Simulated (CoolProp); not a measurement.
A single-stage vapour-compression cycle with the fluid: evaporating at 215.15 K (dew point), condensing at 270.15 K (bubble point), superheat 8 K, subcooling 8 K, compressor efficiency 0.6, no pressure losses. The same conditions are run with several fluids, on thermodynamics alone (safety and materials aside).

Computed with CoolProp (reference Helmholtz-energy equation of state of each fluid (carbonyl sulfide: Lemmon 2006; dimethyl ether: Wu 2011; CHF3 (R23): Penoncello 2003; R125: Lemmon 2005; hydrogen sulfide: Lemmon 2006; R1234yf: Lemmon 2022)).

| fluid | cooling COP | pressure ratio | discharge temperature (K) | refrigerating effect (kJ/kg) | volumetric capacity (kJ/m³) |
|---|---|---|---|---|---|
| carbonyl sulfide | 1.93 | 8.56 | 419.6 | 262 | 601 |
| dimethyl ether | 2.00 | 13.1 | 368.0 | 407 | 187 |
| CHF3 (R23) | 1.75 | 6.74 | 358.6 | 158 | 2210 |
| R125 | 1.91 | 10.0 | 315.1 | 121 | 486 |
| hydrogen sulfide | 1.86 | 8.31 | 466.0 | 457 | 976 |
| R1234yf | 1.96 | 12.0 | 315.4 | 144 | 213 |
